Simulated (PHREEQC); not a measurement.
PHREEQC input (ion-association model, phreeqc.dat):

```
SOLUTION 1
  temp 20
  units mg/kgw
  pH 3.28
  pe 8.8
  Na 124
  K 2.98
  Ca 226
  Mg 38.2
  Cl 220 charge
  S(6) 745 as SO4
  Cu(2) 10.8
  Mn(2) 12.6
END
```

Output (species under 1e-10 mol/kgw left out):

```
Initial solution 1.

-----------------------------Solution composition------------------------------

	Elements           Molality       Moles

	Ca                5.639e-03   5.639e-03
	Cl                5.948e-03   5.948e-03  Charge balance
	Cu(2)             1.700e-04   1.700e-04
	K                 7.621e-05   7.621e-05
	Mg                1.571e-03   1.571e-03
	Mn(2)             2.293e-04   2.293e-04
	Na                5.394e-03   5.394e-03
	S(6)              7.755e-03   7.755e-03

----------------------------Description of solution----------------------------

                                       pH  =   3.280
                                       pe  =   8.800
    Specific Conductance (µS/cm,  20°C)  = 1892
                        Density (g/cm³)  =   0.99948
                               Volume (L)  =   1.00189
                        Activity of water  =   1.000
                 Ionic strength (mol/kgw)  =   2.934e-02
                       Mass of water (kg)  =   1.000e+00
                 Total alkalinity (eq/kg)  =  -7.698e-04
                       Temperature (°C)  =  20.00
                  Electrical balance (eq)  =  -8.674e-18
 Percent error, 100*(Cat-|An|)/(Cat+|An|)  =  -0.00
                               Iterations  =   9
                                  Total H  = 1.110132e+02
                                  Total O  = 5.553724e+01

----------------------------Distribution of species----------------------------

                                               Log       Log       Log    mole V
   Species          Molality    Activity  Molality  Activity     Gamma  cm³/mol

   H+              5.992e-04   5.248e-04    -3.222    -3.280    -0.058      0.00
   H2O             5.551e+01   9.996e-01     1.744    -0.000     0.000     18.05
Ca            5.639e-03
   Ca+2            4.387e-03   2.379e-03    -2.358    -2.624    -0.266    -17.82
   CaSO4           1.247e-03   1.255e-03    -2.904    -2.901     0.003      7.30
   CaHSO4+         4.744e-06   4.043e-06    -5.324    -5.393    -0.070     (0)
Cl            5.948e-03
   Cl-             5.944e-03   5.043e-03    -2.226    -2.297    -0.071     18.03
   MnCl+           2.358e-06   2.018e-06    -5.627    -5.695    -0.068     -4.35
   CuCl+           8.701e-07   7.393e-07    -6.060    -6.131    -0.071      2.16
   MnCl2           4.412e-09   4.442e-09    -8.355    -8.352     0.003     92.48
   CuCl2           1.882e-09   1.895e-09    -8.725    -8.722     0.003     24.79
Cu(2)         1.700e-04
   Cu+2            1.269e-04   6.987e-05    -3.896    -4.156    -0.259    -26.20
   CuSO4           4.217e-05   4.245e-05    -4.375    -4.372     0.003     12.42
   CuCl+           8.701e-07   7.393e-07    -6.060    -6.131    -0.071      2.16
   CuCl2           1.882e-09   1.895e-09    -8.725    -8.722     0.003     24.79
   CuOH+           1.566e-09   1.331e-09    -8.805    -8.876    -0.071     (0)
K             7.621e-05
   K+              7.475e-05   6.333e-05    -4.126    -4.198    -0.072      8.95
   KSO4-           1.463e-06   1.255e-06    -5.835    -5.901    -0.066     34.09
Mg            1.571e-03
   Mg+2            1.167e-03   6.427e-04    -2.933    -3.192    -0.259    -21.26
   MgSO4           4.046e-04   4.074e-04    -3.393    -3.390     0.003      5.63
Mn(2)         2.293e-04
   Mn+2            1.784e-04   9.824e-05    -3.748    -4.008    -0.259    -19.24
   MnSO4           4.854e-05   4.887e-05    -4.314    -4.311     0.003     24.92
   MnCl+           2.358e-06   2.018e-06    -5.627    -5.695    -0.068     -4.35
   MnCl2           4.412e-09   4.442e-09    -8.355    -8.352     0.003     92.48
Na            5.394e-03
   Na+             5.315e-03   4.543e-03    -2.275    -2.343    -0.068     -1.56
   NaSO4-          7.919e-05   6.795e-05    -4.101    -4.168    -0.066     15.08
S(6)          7.755e-03
   SO4-2           5.762e-03   3.082e-03    -2.239    -2.511    -0.272     14.30
   CaSO4           1.247e-03   1.255e-03    -2.904    -2.901     0.003      7.30
   MgSO4           4.046e-04   4.074e-04    -3.393    -3.390     0.003      5.63
   HSO4-           1.658e-04   1.413e-04    -3.780    -3.850    -0.070     40.03
   NaSO4-          7.919e-05   6.795e-05    -4.101    -4.168    -0.066     15.08
   MnSO4           4.854e-05   4.887e-05    -4.314    -4.311     0.003     24.92
   CuSO4           4.217e-05   4.245e-05    -4.375    -4.372     0.003     12.42
   CaHSO4+         4.744e-06   4.043e-06    -5.324    -5.393    -0.070     (0)
   KSO4-           1.463e-06   1.255e-06    -5.835    -5.901    -0.066     34.09

------------------------------Saturation indices-------------------------------

  Phase               SI** log IAP   log K(293 K,   1 atm)

  Gypsum           -0.55     -5.14   -4.58  CaSO4:2H2O
  H2(g)           -24.20    -27.29   -3.09  H2
  H2O(g)           -1.63     -0.00    1.63  H2O
  Halite           -6.21     -4.64    1.57  NaCl
  Hausmannite     -30.47     31.82   62.29  Mn3O4
  Manganite       -10.71     14.63   25.34  MnOOH
  O2(g)           -36.59    -39.45   -2.85  O2
  Pyrochroite     -12.65      2.55   15.20  Mn(OH)2
  Pyrolusite      -15.48     26.71   42.19  MnO2:H2O
  Sylvite          -7.37     -6.50    0.87  KCl

**For a gas, SI = log10(fugacity). Fugacity = pressure * phi / 1 atm.
  For ideal gases, phi = 1.
```

No solid was allowed to form. Rows of some solids may be left out of the saturation table.
